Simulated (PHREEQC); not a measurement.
PHREEQC input (ion-association model, wateq4f.dat):

```
SOLUTION_SPECIES
  PO4-3 + 3H+ = H3PO4  # constants of phreeqc.dat
    -log_k 21.721
    -delta_h -10.1 kJ
SOLUTION 1
  temp 25
  units mmol/kgw
  pH 7 charge
  P 0.44
  K 1.32
END
```

Output (species under 1e-12 mol/kgw left out):

```
Initial solution 1.

-----------------------------Solution composition------------------------------

	Elements           Molality       Moles

	K                 1.320e-03   1.320e-03
	P                 4.400e-04   4.400e-04

----------------------------Description of solution----------------------------

                                       pH  =  10.613      Charge balance
                                       pe  =   4.000
                        Activity of water  =   1.000
                 Ionic strength (mol/kgw)  =   1.778e-03
                       Mass of water (kg)  =   1.000e+00
                 Total alkalinity (eq/kg)  =   8.800e-04
                       Temperature (°C)  =  25.00
                  Electrical balance (eq)  =  -8.369e-19
 Percent error, 100*(Cat-|An|)/(Cat+|An|)  =  -0.00
                               Iterations  =   8
                                  Total H  = 1.110133e+02
                                  Total O  = 5.550841e+01

----------------------------Distribution of species----------------------------

                                               Log       Log       Log    mole V
   Species          Molality    Activity  Molality  Activity     Gamma  cm³/mol

   OH-             4.302e-04   4.103e-04    -3.366    -3.387    -0.021     (0)
   H+              2.550e-11   2.440e-11   -10.594   -10.613    -0.019      0.00
   H2O             5.551e+01   1.000e+00     1.744    -0.000     0.000     18.07
K             1.320e-03
   K+              1.319e-03   1.258e-03    -2.880    -2.900    -0.020     (0)
   KHPO4-          9.157e-07   8.745e-07    -6.038    -6.058    -0.020     (0)
P             4.400e-04
   HPO4-2          4.289e-04   3.564e-04    -3.368    -3.448    -0.080     (0)
   PO4-3           9.991e-06   6.586e-06    -5.000    -5.181    -0.181     (0)
   KHPO4-          9.157e-07   8.745e-07    -6.038    -6.058    -0.020     (0)
   H2PO4-          1.467e-07   1.401e-07    -6.834    -6.854    -0.020     (0)

------------------------------Saturation indices-------------------------------

  Phase               SI** log IAP   log K(298 K,   1 atm)

  H2(g)           -29.23    -32.38   -3.15  H2
  H2O(g)           -1.51     -0.00    1.51  H2O
  O2(g)           -24.74    -27.63   -2.89  O2

**For a gas, SI = log10(fugacity). Fugacity = pressure * phi / 1 atm.
  For ideal gases, phi = 1.
```

This is a speciation only: nothing precipitates in the calculation. H3PO4, which wateq4f.dat lacks, is added to it with the constant of phreeqc.dat. Rows of some solids may be left out of the saturation table. The pe isn't typed and stays at its default of 4, so the indices of metals, sulfur and redox gases mean little.
